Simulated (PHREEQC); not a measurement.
## Leach liquor: an equilibrium model

Dissolve 1.6 mmol/kgw H2SO4, 0.041 mmol/kgw ZnSO4 and 4.4 mmol/kgw NiSO4 at 17 °C. Closed to the air; pH follows from the charge balance.

Computed with PHREEQC (ion-association model, wateq4f.dat).

Each row changes one thing in this solution. This is a speciation only: nothing precipitates in the calculation.

```
case                                      pH  ionic strength (mol/kgw)  SO4-2 (mol/kgw)  HSO4- (mol/kgw)  Zn+2 (mol/kgw)  ZnSO4 (mol/kgw)  SI of Goslarite (ZnSO4:7H2O)  SI of Zincite(c) (ZnO)
--------------------------------------  ----  ------------------------  ---------------  ---------------  --------------  ---------------  ----------------------------  ----------------------
as made                                 2.63                    0.0174          0.00445         0.000587         2.98e-5          1.08e-5                         -5.28                  -11.06
ZnSO4 from 4.1e-05 to 6.15e-05 mol/kgw  2.63                    0.0174          0.00446         0.000588         4.47e-5          1.62e-5                         -5.10                  -10.88
NiSO4 from 0.0044 to 0.022 mol/kgw      2.76                    0.0607           0.0150          0.00116         2.34e-5          1.55e-5                         -5.12                  -11.02
0.0033 mol/kgw NaHSO4 added             2.36                    0.0245          0.00656          0.00153      (withheld)          1.27e-5                         -5.21                  -11.67
NiSO4 left out                          2.56                   0.00443          0.00138         0.000254         3.48e-5          6.09e-6                         -5.53                  -11.04
temperature from 17 to 75 °C            2.79                    0.0154          0.00356          0.00136         2.90e-5          1.17e-5                         -5.83                   -8.03
NiSO4 from 0.0044 to 0.00396 mol/kgw    2.62                (withheld)          0.00416         0.000562         3.01e-5          1.05e-5                         -5.29                  -11.06
0.00022 mol/kgw HI added                2.60                    0.0176          0.00442         0.000623         2.99e-5          1.07e-5                         -5.28                  -11.12
```

Q: Complete the blanks.

A: 
- 0.0033 mol/kgw NaHSO4 added, Zn+2 (mol/kgw): 2.76e-5
- NiSO4 from 0.0044 to 0.00396 mol/kgw, ionic strength (mol/kgw): 0.0162

Away from 25 °C the constants follow the database's enthalpies or fits; those with neither stay at their 25 °C values.
